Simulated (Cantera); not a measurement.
Source: NASA polynomial tables (part measured, part estimated), evaluated in Cantera. Values are per mole of reaction as written; species without (g) are pure solids or liquids, kept so even where they would boil at 1 bar.

Between 300 and 775 K, where is each reaction favourable under standard conditions?
- Cl2(g) + 2 N(g) + 8 H(g) ⇌ 2 NH4Cl


- Cl2(g) + 2 N(g) + 8 H(g) ⇌ 2 NH4Cl: ΔG° is -2941 kJ at 300 K and -2337 kJ at 775 K; it stays negative (K > 1). ΔH° is -3329 kJ and ΔS° -1281 J/K at 775 K.
